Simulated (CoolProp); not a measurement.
Model: reference Helmholtz-energy equation of state, Akasaka 2012, in CoolProp.

**Question.** For CF3OCH3 (HFE-143m), give the phase and the Z, cp (kJ/(kg K)), Joule-Thomson coefficient (K/MPa), isothermal compressibility (1/MPa) at 5.45 °C and 0.807 MPa; 146.85 °C and 0.807 MPa.

**Answer.** 
- 5.45 °C and 0.807 MPa: liquid; Z 0.0302, cp 1.41, Joule-Thomson coefficient -0.167, isothermal compressibility 0.00366
- 146.85 °C and 0.807 MPa: gas; Z 0.942, cp 1.16, Joule-Thomson coefficient 8.22, isothermal compressibility 1.32
